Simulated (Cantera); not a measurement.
Input: 1 mol CO, 0.39 mol NH3, 20 mol N2, equilibrated at 2398 K and 13300 Pa.

Method: chemical equilibrium by Gibbs-energy minimisation in Cantera with the NASA 1993 tables (ideal gas, pure condensed phases). Candidate condensed phases: C, C6H6, C7H8, C8H18, H2O; 136 gas species. Equilibrium is a limit: real reactors are often held back by kinetics, nucleation or transport.

Base state: N2 0.924, CO 0.0458, H2 0.0235, H 0.00661 (mole fractions); condensed: gas only.

Task: What changes in the equilibrium state with this change: CO replaced by acetone?

Result: 
```
species            before     after
----------------  -------  --------
N2                  0.924     0.799
H2                 0.0235     0.126
CO                 0.0458    0.0400
HCN               6.76e-6    0.0172
H                 0.00661    0.0153
C2H2 (acetylene)    <1e-9  0.000867
C2N2                <1e-9   3.28e-5
HNC               7.00e-7   0.00178
C(graphite), mol        0      1.48
```
The feed counts by its element totals alone.
